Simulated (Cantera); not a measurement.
A perfectly stirred reactor is fed with C2H4 : O2 : N2 = 1 : 3.06 : 11.5 (molar parts), equivalence ratio 0.98, at 3750 Torr; it is adiabatic with a 500 K inlet, and is followed from long to short residence time, starting on the burning branch (τ in s: 0.14, 0.057, 0.023, 0.0091, 0.0036, 0.0014, 0.00058, 0.00023, 9.2e-05, 3.7e-05, 1.5e-05).

Detailed kinetics in Cantera: GRI-Mech 3.0 (53 species, 325 reactions). GRI-Mech 3.0 was tuned for natural gas; its chemistry of ethylene as a main component is partial and can be far from experiment.

Q: What does this change do: O2 3.06 to 2.4 parts?

A: 
| quantity | before | after |
|---|---|---|
| blow-out, bracketed by the residence times tried | burning at 15.0 µs, the shortest tried | burning at 15.0 µs, the shortest tried |
| x(C2H4) at τ = 0.140 s | 1.37e-7 | 7.83e-7 |
| x(O2) at τ = 0.140 s | 0.0106 | 5.19e-5 |
| x(CH2) at τ = 0.140 s | 1.24e-8 | 7.90e-8 |
| x(HO2) at τ = 0.140 s | 2.52e-6 | 2.35e-8 |
| x(C2H) at τ = 0.140 s | 3.20e-9 | 2.03e-8 |
| x(C2H4) at τ = 1.40 ms | 1.03e-5 | 2.04e-5 |
| x(O2) at τ = 1.40 ms | 0.0150 | 0.00104 |
| x(CH2) at τ = 1.40 ms | 9.57e-7 | 2.58e-6 |
| x(HO2) at τ = 1.40 ms | 3.92e-6 | 8.93e-7 |
| x(C2H) at τ = 1.40 ms | 2.08e-7 | 4.83e-7 |
